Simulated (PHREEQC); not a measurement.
Predominance of Ca at 25 °C: total Ca 0.0001 mol/kgw, in an inert sodium salt; pH is set by adding NaOH or an inert acid, and the ionic strength runs from 0.10 to 0.52 mol/kgw over the map. No CO2 enters from the air. The second axis is log10 of total P in mol/kgw; Ca is present as Ca, under 0.21 atm of O2. The run lets Portlandite, Hydroxyapatite precipitate or redissolve, and no other solid.  Each point names the form that holds most of the Ca.

The numbers come from PHREEQC with the ion-association model, wateq4f.dat.

```
log total P | pH from 2 to 12 in steps of 0.83
  -1.2 | 1111113222222
  -1.7 | 1111111222222
  -2.2 | 1111111222222
  -2.7 | 1111111222222
  -3.2 | 1111111122222
  -3.7 | 1111111122222
  -4.2 | 1111111112222
  -4.7 | 1111111111111
  -5.2 | 1111111111111
  -5.7 | 1111111111111
  -6.2 | 1111111111111
  -6.7 | 1111111111111
  -7.2 | 1111111111111
```

Key: 1 = Ca+2, 2 = Hydroxyapatite (solid), 3 = CaHPO4 (aq).

Phases and species missing from the database can't appear, and slow reactions may keep a real system off this map. H3PO4, which wateq4f.dat lacks, is added to it with the constant of phreeqc.dat.
